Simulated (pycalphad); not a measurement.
Computed with pycalphad from the COST 507 light-alloy database (1999), at 1 atm. No gas phase is included, though pure Mn would boil below 2077 °C. The data set is of 1999 and partly superseded. Kinetics are ignored, which matters at the lower temperatures.

### Question
How does the equilibrium phase assembly of Si-28.8Mn (at.%) change on cooling from 2077 °C to 237 °C?

### Answer
```csv
T (°C),phases above,phases below
1202.3,liquid,diamond (Si) + liquid
1144.0,diamond (Si) + liquid,diamond (Si) + MN11SI19
```
Changes were sought between steps of 40 K, so a narrower field can be missed.

Database names, with the compositions (at.%) that they take in these runs: MN11SI19: Si 63 Mn 37.
